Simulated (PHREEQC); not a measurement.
PHREEQC input (ion-association model, phreeqc.dat):

```
SOLUTION 1
  temp 25
  pressure 300
  units mmol/kgw
  pH 7 charge
  F 2.146
  Si 0.041
  P 0.04
END
```

Output (species under 1e-12 mol/kgw left out):

```
Initial solution 1.

-----------------------------Solution composition------------------------------

	Elements           Molality       Moles

	F                 2.146e-03   2.146e-03
	P                 4.000e-05   4.000e-05
	Si                4.100e-05   4.100e-05

----------------------------Description of solution----------------------------

                                       pH  =   3.012      Charge balance
                                       pe  =   4.000
    Specific Conductance (µS/cm,  25°C)  = 396
                        Density (g/cm³)  =   1.01030
                               Volume (L)  =   0.98986
                        Activity of water  =   1.000
                 Ionic strength (mol/kgw)  =   1.018e-03
                       Mass of water (kg)  =   1.000e+00
                 Total alkalinity (eq/kg)  =  -2.186e-03
                       Temperature (°C)  =  25.00
                           Pressure (atm)  = 300.00
                  Electrical balance (eq)  =  -1.573e-13
 Percent error, 100*(Cat-|An|)/(Cat+|An|)  =  -0.00
                               Iterations  =  11
                                  Total H  = 1.110148e+02
                                  Total O  = 5.550649e+01

----------------------------Distribution of species----------------------------

                                               Log       Log       Log    mole V
   Species          Molality    Activity  Molality  Activity     Gamma  cm³/mol

   H+              1.006e-03   9.729e-04    -2.997    -3.012    -0.015      0.00
   OH-             1.392e-11   1.343e-11   -10.856   -10.872    -0.015     -3.08
   H2O             5.551e+01   9.999e-01     1.744    -0.000     0.000     17.83
F             2.146e-03
   HF              1.124e-03   1.125e-03    -2.949    -2.949     0.000     13.05
   F-              9.432e-04   9.102e-04    -3.025    -3.041    -0.015     -0.54
   SiF6-2          1.186e-05   1.031e-05    -4.926    -4.987    -0.061     41.65
   HF2-            3.617e-06   3.491e-06    -5.442    -5.457    -0.015     22.16
P             4.000e-05
   H2PO4-          3.579e-05   3.456e-05    -4.446    -4.461    -0.015     32.82
   H3PO4           4.207e-06   4.208e-06    -5.376    -5.376     0.000     46.11
   HPO4-2          3.447e-09   2.995e-09    -8.463    -8.524    -0.061      7.78
Si            4.100e-05
   H4SiO4          2.914e-05   2.915e-05    -4.536    -4.535     0.000     52.46
   SiF6-2          1.186e-05   1.031e-05    -4.926    -4.987    -0.061     41.65
   H3SiO4-         6.117e-12   5.904e-12   -11.213   -11.229    -0.015     28.72

------------------------------Saturation indices-------------------------------

  Phase               SI** log IAP   log K(298 K, 300 atm)

  Chalcedony       -1.02     -4.54   -3.52  SiO2
  H2(g)           -14.07    -17.32   -3.25  H2
  H2O(g)           -1.41     -0.00    1.41  H2O
  O2(g)           -54.95    -58.00   -3.05  O2
  Quartz           -0.59     -4.54   -3.95  SiO2
  SiO2(a)          -1.73     -4.54   -2.80  SiO2

**For a gas, SI = log10(fugacity). Fugacity = pressure * phi / 1 atm.
  For ideal gases, phi = 1.
```

Precipitation was switched off in this run. Under pressure, the constants of complexes without a molar volume in the database are unreliable. SiF6-2 is the database's only silicon fluoride. Rows of some solids may be left out of the saturation table. The pe isn't typed and stays at its default of 4, so the indices of metals, sulfur and redox gases mean little. Solids without a molar volume get a wrong pressure term in the table.
